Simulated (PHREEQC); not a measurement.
0.5 mol of Zincite(c) (ZnO) is brought to equilibrium with 1 kg of water, with rising amounts of MgBr2, at 25 °C. O2 is buffered at 0.21 atm. CO2 from the air is kept out. Names ending in (a), (am) or -a are amorphous solids. Only these solids could form: Zincite(c), Brucite, Zn(OH)2-a.

All values are PHREEQC results (ion-association model, wateq4f.dat), not measurements.

```tsv
MgBr2 added (mol)	pH	dissolved Zn (mol/kgw)	Zn+2 (mol/kgw)
0	8.50	3.58e-6	1.37e-6
0.00208	(withheld)	4.49e-6	2.19e-6
0.00417	8.44	5.11e-6	2.76e-6
0.00625	(withheld)	5.64e-6	3.25e-6
0.00833	8.41	6.11e-6	3.68e-6
0.0104	(withheld)	6.54e-6	4.08e-6
0.0125	8.39	6.94e-6	4.46e-6
0.0146	(withheld)	7.32e-6	4.82e-6
0.0167	8.37	7.68e-6	5.16e-6
0.0187	8.37	8.02e-6	5.47e-6
0.0208	8.36	8.35e-6	5.79e-6
0.0229	8.35	8.67e-6	6.09e-6
0.025	8.35	8.98e-6	6.39e-6
```

Q: Complete the blanks.

A: 
- 0.00208, pH: 8.47
- 0.00625, pH: 8.42
- 0.0104, pH: 8.40
- 0.0146, pH: 8.38
